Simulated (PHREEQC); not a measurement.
0.1 mol of Celestite (SrSO4) is brought to equilibrium with 1 kg of water holding 13 mmol/kgw LiCl, with rising amounts of H2SO4, at 25 °C. O2 is buffered at 0.21 atm. CO2 from the air is kept out. Only these solids could form: Celestite.

Base run: PHREEQC, ion-association model, wateq4f.dat. Each further column changes one thing. The table gives dissolved Sr (mol/kgw).

| H2SO4 added (mol) | base | temperature from 25 to 75 °C | temperature from 25 to 20 °C |
|---|---|---|---|
| 0 | 0.000848 | 0.000657 | … |
| 0.00833 | 0.000215 | … | 0.000210 |
| 0.0167 | 0.000177 | 0.000191 | 0.000171 |
| 0.025 | 0.000164 | 0.000187 | 0.000158 |
| 0.0333 | 0.000157 | … | 0.000151 |
| 0.0417 | 0.000154 | … | 0.000148 |
| 0.0583 | 0.000150 | … | 0.000144 |
| 0.0667 | 0.000150 | 0.000195 | 0.000143 |
| 0.075 | 0.000149 | … | 0.000142 |
| 0.0833 | 0.000149 | 0.000201 | 0.000142 |
| 0.0917 | 0.000149 | … | 0.000142 |
| 0.1 | 0.000149 | 0.000206 | 0.000142 |

**Question.** Some entries are withheld; supply them.

**Answer.** 
- 0, temperature from 25 to 20 °C: 0.000852
- 0.00833, temperature from 25 to 75 °C: 0.000212
- 0.0333, temperature from 25 to 75 °C: 0.000186
- 0.0417, temperature from 25 to 75 °C: 0.000188
- 0.0583, temperature from 25 to 75 °C: 0.000192
- 0.075, temperature from 25 to 75 °C: 0.000198
- 0.0917, temperature from 25 to 75 °C: 0.000203

 Away from 25 °C the constants follow the database's enthalpies or fits; those with neither stay at their 25 °C values.
